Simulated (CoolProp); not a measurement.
The fluid at 293.15 K and 0.537 MPa is throttled through a valve to 0.164 MPa with no heat exchange. The same conditions are run with several fluids, on thermodynamics alone (safety and materials aside).

Model: reference Helmholtz-energy equation of state of each fluid (R142b: Lemmon 2006; isopentane: Lemmon 2006; dodecamethylcyclohexasiloxane (D6): Colonna 2008; R113: Marx 1992; n-octane: Beckmüller 2019), in CoolProp.

```csv
fluid,temperature change (K),final phase,final density (kg/m³)
R142b,[?],"two-phase, vapour fraction 0.099",72.6
isopentane,+0.1,liquid,[?]
dodecamethylcyclohexasiloxane (D6),+0.2,liquid,[?]
R113,+0.1,liquid,[?]
n-octane,+0.2,liquid,[?]
```

### Question
Fill in the missing entries.

### Answer

- R142b, temperature change (K): -16.6
- isopentane, final density (kg/m³): 620
- dodecamethylcyclohexasiloxane (D6), final density (kg/m³): 974
- R113, final density (kg/m³): 1570
- n-octane, final density (kg/m³): 703
